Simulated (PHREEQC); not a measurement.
PHREEQC input (ion-association model, phreeqc.dat):

```
SOLUTION 1
  temp 25
  units mol/kgw
  pH 7 charge
  Br 0.11
  Cl 0.0038
  K 0.0038
END
```

Output (species under 1e-10 mol/kgw left out):

```
Initial solution 1.

-----------------------------Solution composition------------------------------

	Elements           Molality       Moles

	Br                1.100e-01   1.100e-01
	Cl                3.800e-03   3.800e-03
	K                 3.800e-03   3.800e-03

----------------------------Description of solution----------------------------

                                       pH  =   1.045      Charge balance
                                       pe  =   4.000
    Specific Conductance (µS/cm,  25°C)  = 39091
                        Density (g/cm³)  =   1.00336
                               Volume (L)  =   1.00580
                        Activity of water  =   0.996
                 Ionic strength (mol/kgw)  =   1.138e-01
                       Mass of water (kg)  =   1.000e+00
                 Total alkalinity (eq/kg)  =  -1.100e-01
                       Temperature (°C)  =  25.00
                  Electrical balance (eq)  =   6.665e-17
 Percent error, 100*(Cat-|An|)/(Cat+|An|)  =   0.00
                               Iterations  =   7
                                  Total H  = 1.111224e+02
                                  Total O  = 5.550622e+01

----------------------------Distribution of species----------------------------

                                               Log       Log       Log    mole V
   Species          Molality    Activity  Molality  Activity     Gamma  cm³/mol

   H+              1.100e-01   9.021e-02    -0.959    -1.045    -0.086      0.00
   H2O             5.551e+01   9.961e-01     1.744    -0.002     0.000     18.07
Br            1.100e-01
   Br-             1.100e-01   8.171e-02    -0.959    -1.088    -0.129     24.84
Cl            3.800e-03
   Cl-             3.800e-03   2.878e-03    -2.420    -2.541    -0.121     18.36
K             3.800e-03
   K+              3.800e-03   2.868e-03    -2.420    -2.542    -0.122      9.26

------------------------------Saturation indices-------------------------------

  Phase               SI** log IAP   log K(298 K,   1 atm)

  H2(g)           -10.14    -13.24   -3.10  H2
  H2O(g)           -1.50     -0.00    1.50  H2O
  O2(g)           -63.01    -65.90   -2.89  O2
  Sylvite          -5.98     -5.08    0.90  KCl

**For a gas, SI = log10(fugacity). Fugacity = pressure * phi / 1 atm.
  For ideal gases, phi = 1.
```

Precipitation was switched off in this run. Complexes and solids missing from the database can't appear. Rows of some solids may be left out of the saturation table. The pe isn't typed and stays at its default of 4, so the indices of metals, sulfur and redox gases mean little.
